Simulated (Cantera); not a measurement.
Feed: 1 mol SiCl4, a varied amount of C3H8, 1.2 mol H2, 0.0084 mol C2H2, equilibrated at 0.0100 bar.

Method: chemical equilibrium by Gibbs-energy minimisation in Cantera with the NASA 1993 tables (ideal gas, pure condensed phases). Candidate condensed phases: C, C6H6, C7H8, C8H18, Si, SiC; 109 gas species. The tables' values for SiCl3 are old estimates. Kinetics and transport are ignored.

Question: What condenses at these points (T in °C, n(C3H8) in mol): (1252, 0.63); (1402, 0.63); (1552, 0.43); (1102, 0.15); (1327, 0.63)?

Answer: 
```tsv
T (°C)	n(C3H8) in mol	condensed phases	Si condensed (%)
1252	0.63	C + SiC	78.1
1402	0.63	C + SiC	70.2
1552	0.43	C + SiC	49.3
1102	0.15	SiC	46.7
1327	0.63	C + SiC	74.6
```
